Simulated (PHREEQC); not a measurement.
PHREEQC input (ion-association model, phreeqc.dat):

```
SOLUTION 1
  temp 85
  units mol/kgw
  pH 7 charge
  S(6) 0.0017
  Ca 0.0017
  P 0.0039
  Na 0.0828
  Cl 0.075
END
```

Output (species under 1e-10 mol/kgw left out):

```
Initial solution 1.

-----------------------------Solution composition------------------------------

	Elements           Molality       Moles

	Ca                1.700e-03   1.700e-03
	Cl                7.500e-02   7.500e-02
	Na                8.280e-02   8.280e-02
	P                 3.900e-03   3.900e-03
	S(6)              1.700e-03   1.700e-03

----------------------------Description of solution----------------------------

                                       pH  =   7.790      Charge balance
                                       pe  =   4.000
    Specific Conductance (µS/cm,  85°C)  = 22780
                        Density (g/cm³)  =   0.97230
                               Volume (L)  =   1.03380
                        Activity of water  =   0.997
                 Ionic strength (mol/kgw)  =   8.946e-02
                       Mass of water (kg)  =   1.000e+00
                 Total alkalinity (eq/kg)  =   3.900e-03
                       Temperature (°C)  =  85.00
                  Electrical balance (eq)  =  -1.678e-16
 Percent error, 100*(Cat-|An|)/(Cat+|An|)  =  -0.00
                               Iterations  =   9
                                  Total H  = 1.110164e+02
                                  Total O  = 5.552864e+01

----------------------------Distribution of species----------------------------

                                               Log       Log       Log    mole V
   Species          Molality    Activity  Molality  Activity     Gamma  cm³/mol

   OH-             2.639e-05   1.967e-05    -4.579    -4.706    -0.128     -4.37
   H+              1.999e-08   1.624e-08    -7.699    -7.790    -0.090      0.00
   H2O             5.551e+01   9.972e-01     1.744    -0.001     0.000     18.60
Ca            1.700e-03
   Ca+2            9.638e-04   3.467e-04    -3.016    -3.460    -0.444    -17.94
   CaHPO4          4.610e-04   4.705e-04    -3.336    -3.327     0.009     (0)
   CaPO4-          2.274e-04   1.758e-04    -3.643    -3.755    -0.112     (0)
   CaSO4           4.206e-05   4.293e-05    -4.376    -4.367     0.009      8.71
   CaH2PO4+        5.774e-06   4.465e-06    -5.239    -5.350    -0.112     (0)
   CaOH+           4.633e-09   3.534e-09    -8.334    -8.452    -0.118     (0)
Cl            7.500e-02
   Cl-             7.500e-02   5.626e-02    -1.125    -1.250    -0.125     17.54
Na            8.280e-02
   Na+             8.238e-02   6.322e-02    -1.084    -1.199    -0.115      0.51
   NaSO4-          2.693e-04   2.082e-04    -3.570    -3.681    -0.112     11.24
   NaHPO4-         1.552e-04   1.200e-04    -3.809    -3.921    -0.112     43.69
P             3.900e-03
   HPO4-2          2.801e-03   9.738e-04    -2.553    -3.012    -0.459      3.92
   CaHPO4          4.610e-04   4.705e-04    -3.336    -3.327     0.009     (0)
   H2PO4-          2.489e-04   1.925e-04    -3.604    -3.716    -0.112     31.71
   CaPO4-          2.274e-04   1.758e-04    -3.643    -3.755    -0.112     (0)
   NaHPO4-         1.552e-04   1.200e-04    -3.809    -3.921    -0.112     43.69
   CaH2PO4+        5.774e-06   4.465e-06    -5.239    -5.350    -0.112     (0)
   PO4-3           9.383e-07   7.336e-08    -6.028    -7.135    -1.107    -28.15
   H3PO4           8.175e-10   8.345e-10    -9.088    -9.079     0.009     49.16
S(6)          1.700e-03
   SO4-2           1.389e-03   4.788e-04    -2.857    -3.320    -0.462     16.33
   NaSO4-          2.693e-04   2.082e-04    -3.570    -3.681    -0.112     11.24
   CaSO4           4.206e-05   4.293e-05    -4.376    -4.367     0.009      8.71
   HSO4-           4.689e-09   3.577e-09    -8.329    -8.446    -0.118     41.61

------------------------------Saturation indices-------------------------------

  Phase               SI** log IAP   log K(358 K,   1 atm)

  Gypsum           -2.02     -6.78   -4.77  CaSO4:2H2O
  H2(g)           -23.82    -26.95   -3.12  H2
  H2O(g)           -0.25     -0.00    0.25  H2O
  Halite           -4.06     -2.45    1.61  NaCl
  Hydroxyapatite   12.68      4.82   -7.86  Ca5(PO4)3OH
  O2(g)           -19.26    -22.37   -3.11  O2

**For a gas, SI = log10(fugacity). Fugacity = pressure * phi / 1 atm.
  For ideal gases, phi = 1.
```

This is a speciation only: nothing precipitates in the calculation. Saturation is exceeded, for instance for Hydroxyapatite; the values hold only as long as no solid forms. Away from 25 °C the constants follow the database's enthalpies or fits; those with neither stay at their 25 °C values. Rows of some solids may be left out of the saturation table. The pe isn't typed and stays at its default of 4, so the indices of metals, sulfur and redox gases mean little. Solids whose constants lack an enthalpy keep their 25 °C log K in the table.
